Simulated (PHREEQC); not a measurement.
PHREEQC input (ion-association model, phreeqc.dat):

```
SOLUTION 1
  temp 25
  units mmol/kgw
  pH 7 charge
END
USE solution 1
INCREMENTAL_REACTIONS true
KINETICS 1
  Quartz
    -formula SiO2
    -m0 0.98
    -parms 0.49 1
  -steps 6.25e+07 6.25e+07 6.25e+07 6.25e+07 6.25e+07 6.25e+07 6.25e+07 6.25e+07 6.25e+07 6.25e+07 6.25e+07 6.25e+07 6.25e+07 6.25e+07 6.25e+07 6.25e+07
  -cvode true
EQUILIBRIUM_PHASES 1
  CO2(g) -3.4 10
  O2(g) -0.68 10
SELECTED_OUTPUT 1
  -reset false
  -pH true
  -pe true
  -ionic_strength true
  -water true
  -kinetic_reactants Quartz
  -totals C Si C(-4) C(4)
  -molalities H+ H4SiO4 CO3-2 OH- O2 HCO3- CO2 (CO2)2 H3SiO4- H2SiO4-2
  -saturation_indices Quartz Chalcedony
PRINT
  -reset false
END
```

Selected output (columns that matter, 16 of 16 rows; time (s) added in front):

```
time (s)	pH	mu	C	Si	m_H+	m_H4SiO4	m_OH-	m_HCO3-	si_Quartz	si_Chalcedony	k_Quartz	dk_Quartz
6.25e+07	5.6096	2.4613e-06	1.6004e-05	6.0761e-07	2.4613e-06	6.0757e-07	4.1275e-09	2.457e-06	-2.236	-2.6651	0.98	-6.0761e-07
1.25e+08	5.6096	2.4613e-06	1.6004e-05	1.2117e-06	2.4613e-06	1.2116e-06	4.1275e-09	2.457e-06	-1.9362	-2.3653	0.98	-6.0408e-07
1.875e+08	5.6096	2.4613e-06	1.6004e-05	1.8123e-06	2.4613e-06	1.8121e-06	4.1274e-09	2.457e-06	-1.7614	-2.1905	0.98	-6.0057e-07
2.5e+08	5.6096	2.4614e-06	1.6004e-05	2.4093e-06	2.4613e-06	2.4092e-06	4.1274e-09	2.4569e-06	-1.6377	-2.0668	0.98	-5.9708e-07
3.125e+08	5.6096	2.4614e-06	1.6004e-05	3.0029e-06	2.4613e-06	3.0028e-06	4.1274e-09	2.4569e-06	-1.5421	-1.9711	0.98	-5.9361e-07
3.75e+08	5.6096	2.4614e-06	1.6004e-05	3.5931e-06	2.4613e-06	3.5929e-06	4.1273e-09	2.4569e-06	-1.4641	-1.8932	0.98	-5.9016e-07
4.375e+08	5.6096	2.4614e-06	1.6004e-05	4.1798e-06	2.4614e-06	4.1796e-06	4.1273e-09	2.4569e-06	-1.3985	-1.8275	0.98	-5.8673e-07
5e+08	5.6096	2.4614e-06	1.6004e-05	4.7631e-06	2.4614e-06	4.7629e-06	4.1273e-09	2.4569e-06	-1.3417	-1.7708	0.98	-5.8332e-07
5.625e+08	5.6096	2.4614e-06	1.6004e-05	5.3431e-06	2.4614e-06	5.3427e-06	4.1272e-09	2.4569e-06	-1.2918	-1.7209	0.97999	-5.7992e-07
6.25e+08	5.6096	2.4615e-06	1.6004e-05	5.9196e-06	2.4614e-06	5.9193e-06	4.1272e-09	2.4568e-06	-1.2473	-1.6764	0.97999	-5.7655e-07
6.875e+08	5.6096	2.4615e-06	1.6004e-05	6.4928e-06	2.4614e-06	6.4924e-06	4.1272e-09	2.4568e-06	-1.2072	-1.6362	0.97999	-5.732e-07
7.5e+08	5.6096	2.4615e-06	1.6004e-05	7.0627e-06	2.4614e-06	7.0623e-06	4.1272e-09	2.4568e-06	-1.1706	-1.5997	0.97999	-5.6987e-07
8.125e+08	5.6096	2.4615e-06	1.6004e-05	7.6292e-06	2.4615e-06	7.6288e-06	4.1271e-09	2.4568e-06	-1.1371	-1.5662	0.97999	-5.6655e-07
8.75e+08	5.6096	2.4615e-06	1.6003e-05	8.1925e-06	2.4615e-06	8.192e-06	4.1271e-09	2.4568e-06	-1.1062	-1.5353	0.97999	-5.6326e-07
9.375e+08	5.6096	2.4616e-06	1.6003e-05	8.7525e-06	2.4615e-06	8.752e-06	4.1271e-09	2.4568e-06	-1.0775	-1.5065	0.97999	-5.5998e-07
1e+09	5.6096	2.4616e-06	1.6003e-05	9.3092e-06	2.4615e-06	9.3087e-06	4.127e-09	2.4567e-06	-1.0507	-1.4798	0.97999	-5.5673e-07
```
